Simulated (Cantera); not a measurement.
# Abatement and gas-phase synthesis: SF₆ + O₂ + H₂O

Input: 1 mol SF₆, 2.3 mol O₂, 0.99 mol H₂O, held at 0.000800 bar.

Method: chemical equilibrium by Gibbs-energy minimisation in Cantera with the NASA 1993 tables (ideal gas, pure condensed phases). Candidate condensed phases: H₂O, H₂SO₄, S; 43 gas species. The tables' values for SOF₂, SF₃ are old estimates; treat these amounts as uncertain. Equilibrium is a limit: real reactors are often held back by kinetics, nucleation or transport.

From 1398 K to 2198 K nothing is condensed.

```tsv
T (K)	log p F	log p HF	log p O₂	log p SO₂F₂	log p SO₂	log p O	log p SOF₂
1398	-3.60	-3.65	-3.68	-4.02	-4.99	-7.88	-5.06
1498	-3.49	-3.71	-3.74	-4.56	-4.21	-7.27	-5.04
1598	-3.44	-3.74	-3.78	-5.68	-4.06	-6.74	-5.67
1698	-3.44	-3.74	-3.79	-6.85	-4.04	-6.25	-6.43
1798	-3.44	-3.74	-3.79	-7.91	-4.04	-5.82	-7.13
1898	-3.44	-3.75	-3.79	-8.86	-4.04	-5.43	-7.75
1998	-3.44	-3.75	-3.80	-9.72	-4.05	-5.08	-8.32
2098	-3.44	-3.75	-3.81	-10.50	-4.06	-4.77	-8.84
2198	-3.45	-3.75	-3.84	-11.23	-4.08	-4.49	-9.32
```
log p: log10 of the partial pressure in bar; nothing condenses.
